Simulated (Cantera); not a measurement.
A perfectly stirred reactor is fed with CH4 : CO : O2 : N2 : CO2 = 1 : 0.16 : 2.08 : 7.82 : 0.56 (molar parts), at 195 Torr; it is adiabatic with a 800 K inlet, and is followed from long to short residence time, starting on the burning branch (τ in s: 0.087, 0.027, 0.0081, 0.0025, 0.00076, 0.00023, 7.1e-05, 2.2e-05, 6.6e-06).

Detailed kinetics in Cantera: GRI-Mech 3.0 (53 species, 325 reactions).

x: mole fraction; the columns are a selection and need not sum to one.

```json
[
 {"τ (s)": "0.087", "T (K)": "2283", "x CH4": "4.53e-6", "x CO": "0.0309", "x O2": "0.0161", "x N2O": "7.94e-8", "x CH3": "?", "x CH2CO": "7.24e-10", "x H2O2": "4.23e-8"},
 {"τ (s)": "0.027", "T (K)": "2222", "x CH4": "1.16e-5", "x CO": "0.0354", "x O2": "0.0193", "x N2O": "5.70e-8", "x CH3": "?", "x CH2CO": "1.85e-9", "x H2O2": "4.38e-8"},
 {"τ (s)": "0.0081", "T (K)": "2128", "x CH4": "3.02e-5", "x CO": "0.0412", "x O2": "0.0233", "x N2O": "4.08e-8", "x CH3": "?", "x CH2CO": "4.78e-9", "x H2O2": "5.51e-8"},
 {"τ (s)": "0.0025", "T (K)": "2032", "x CH4": "8.31e-5", "x CO": "0.0462", "x O2": "0.0271", "x N2O": "3.34e-8", "x CH3": "?", "x CH2CO": "1.57e-8", "x H2O2": "7.75e-8"},
 {"τ (s)": "0.00076", "T (K)": "1949", "x CH4": "0.000261", "x CO": "0.0506", "x O2": "0.0310", "x N2O": "2.95e-8", "x CH3": "?", "x CH2CO": "8.53e-8", "x H2O2": "1.08e-7"},
 {"τ (s)": "0.00023", "T (K)": "1876", "x CH4": "0.00102", "x CO": "0.0575", "x O2": "0.0380", "x N2O": "2.57e-8", "x CH3": "?", "x CH2CO": "9.21e-7", "x H2O2": "1.53e-7"},
 {"τ (s)": "7.1e-5", "T (K)": "800", "x CH4": "0.0861", "x CO": "0.0138", "x O2": "0.179", "x N2O": "<1e-12", "x CH3": "<1e-12", "x CH2CO": "<1e-12", "x H2O2": "<1e-12"},
 {"τ (s)": "2.2e-5", "T (K)": "800", "x CH4": "0.0861", "x CO": "0.0138", "x O2": "0.179", "x N2O": "<1e-12", "x CH3": "<1e-12", "x CH2CO": "<1e-12", "x H2O2": "<1e-12"},
 {"τ (s)": "6.6e-6", "T (K)": "800", "x CH4": "0.0861", "x CO": "0.0138", "x O2": "0.179", "x N2O": "<1e-12", "x CH3": "<1e-12", "x CH2CO": "<1e-12", "x H2O2": "<1e-12"}
]
```

Question: Fill in the missing entries.

Answer: 
- 0.087, x CH3: 2.32e-6
- 0.027, x CH3: 5.46e-6
- 0.0081, x CH3: 1.24e-5
- 0.0025, x CH3: 2.97e-5
- 0.00076, x CH3: 8.24e-5
- 0.00023, x CH3: 0.000290
